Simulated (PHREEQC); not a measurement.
Part of a PHREEQC output (ion-association model, wateq4f.dat) (species under 1e-09 mol/kgw left out):

```
Initial solution 1.

-----------------------------Solution composition------------------------------

	Elements           Molality       Moles

	Fe(3)             6.200e-02   6.200e-02
	Ni                6.000e-05   6.000e-05
	S(6)              1.311e-01   1.311e-01

----------------------------Description of solution----------------------------

                                       pH  =   1.550      Charge balance
                                       pe  =   4.000
                        Activity of water  =   0.997
                 Ionic strength (mol/kgw)  =   1.422e-01
                       Mass of water (kg)  =   1.000e+00
                 Total alkalinity (eq/kg)  =  -2.000e-01
                       Temperature (°C)  =  25.00
                  Electrical balance (eq)  =   4.265e-12
 Percent error, 100*(Cat-|An|)/(Cat+|An|)  =   0.00
                               Iterations  =  15
                                  Total H  = 1.110889e+02
                                  Total O  = 5.603070e+01

----------------------------Distribution of species----------------------------

                                               Log       Log       Log    mole V
   Species          Molality    Activity  Molality  Activity     Gamma  cm³/mol

   H+              3.473e-02   2.817e-02    -1.459    -1.550    -0.091      0.00
   H2O             5.551e+01   9.973e-01     1.744    -0.001     0.000     18.07
Fe(3)         6.200e-02
   FeSO4+          4.339e-02   3.301e-02    -1.363    -1.481    -0.119     (0)
   Fe(SO4)2-       8.885e-03   6.772e-03    -2.051    -2.169    -0.118     (0)
   FeHSO4+2        7.375e-03   2.490e-03    -2.132    -2.604    -0.472     (0)
   Fe+3            2.113e-03   3.209e-04    -2.675    -3.494    -0.818     (0)
   FeOH+2          2.190e-04   7.336e-05    -3.660    -4.135    -0.475     (0)
   Fe2(OH)2+4      1.115e-05   1.448e-07    -4.953    -6.839    -1.886     (0)
   Fe(OH)2+        1.121e-06   8.599e-07    -5.950    -6.066    -0.115     (0)
   Fe3(OH)4+5      2.306e-08   2.602e-11    -7.637   -10.585    -2.947     (0)
Ni            6.000e-05
   Ni+2            3.754e-05   1.267e-05    -4.426    -4.897    -0.472     (0)
   NiSO4           2.243e-05   2.318e-05    -4.649    -4.635     0.014     (0)
   Ni(SO4)2-2      3.458e-08   1.167e-08    -7.461    -7.933    -0.472     (0)
S(6)          1.311e-01
   FeSO4+          4.339e-02   3.301e-02    -1.363    -1.481    -0.119     (0)
   HSO4-           3.414e-02   2.569e-02    -1.467    -1.590    -0.123     (0)
   SO4-2           2.837e-02   9.379e-03    -1.547    -2.028    -0.481     (0)
   Fe(SO4)2-       8.885e-03   6.772e-03    -2.051    -2.169    -0.118     (0)
   FeHSO4+2        7.375e-03   2.490e-03    -2.132    -2.604    -0.472     (0)
   NiSO4           2.243e-05   2.318e-05    -4.649    -4.635     0.014     (0)
   Ni(SO4)2-2      3.458e-08   1.167e-08    -7.461    -7.933    -0.472     (0)

------------------------------Saturation indices-------------------------------

  Phase               SI** log IAP   log K(298 K,   1 atm)

  Bunsenite       -14.25     -1.80   12.45  NiO
  Fe(OH)3(a)       -3.74      1.15    4.89  Fe(OH)3
  Goethite          2.15      1.15   -1.00  FeOOH
  H2(g)           -11.10    -14.25   -3.15  H2
  H2O(g)           -1.51     -0.00    1.51  H2O
  Hematite          6.32      2.31   -4.01  Fe2O3
  JarositeH        -1.40     -6.79   -5.39  (H3O)Fe3(SO4)2(OH)6
  Maghemite        -4.08      2.31    6.39  Fe2O3
  Morenosite       -4.57     -6.93   -2.36  NiSO4:7H2O
  Ni(OH)2         -12.60     -1.80   10.80  Ni(OH)2
  Ni4(OH)6SO4     -44.32    -12.32   32.00  Ni4(OH)6SO4
  O2(g)           -60.99    -63.88   -2.89  O2
  Retgersite       -4.89     -6.93   -2.04  NiSO4:6H2O

**For a gas, SI = log10(fugacity). Fugacity = pressure * phi / 1 atm.
  For ideal gases, phi = 1.
```

Task: What share of the S does its main species hold, and what mean charge does dissolved S carry?

Result: FeSO4+ holds 33 % of the S; over all its species the charge per S is -0.32.

No solid was allowed to form. Examples of supersaturated solids here: Hematite (slow to form), Goethite (slow to form). Others may be too. Rows of some solids may be left out of the saturation table. The pe isn't typed and stays at its default of 4, so the indices of metals, sulfur and redox gases mean little.
